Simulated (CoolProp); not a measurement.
A simple Rankine cycle with R1234ze(Z): condensing at 317.15 K, boiler at 2.41 MPa, turbine inlet 404.2 K, turbine efficiency 0.6, pump efficiency 0.7, no recuperator. Each further row changes one setting.

Model: reference Helmholtz-energy equation of state, Akasaka 2019, in CoolProp.

```tsv
case	thermal efficiency (%)	net work (kJ/kg)	heat in (kJ/kg)	turbine exit temperature (K)	volume ratio over the turbine
as stated	[?]	21.5	235	[?]	[?]
turbine inlet 424.2 K	9.4	25.1	[?]	[?]	8.65
condensing temperature 309.15 K	10.0	[?]	245	332.1	[?]
boiler pressure 1.69 MPa	8.2	21.0	256	359.0	5.73
turbine efficiency 0.5	[?]	17.5	235	341.4	9.85
```

Problem. Fill in the missing entries.

Solution. 
- as stated, thermal efficiency (%): 9.1
- as stated, turbine exit temperature (K): 337.3
- as stated, volume ratio over the turbine: 9.69
- turbine inlet 424.2 K, heat in (kJ/kg): 267
- turbine inlet 424.2 K, turbine exit temperature (K): 365.7
- condensing temperature 309.15 K, net work (kJ/kg): 24.5
- condensing temperature 309.15 K, volume ratio over the turbine: 12.4
- turbine efficiency 0.5, thermal efficiency (%): 7.4
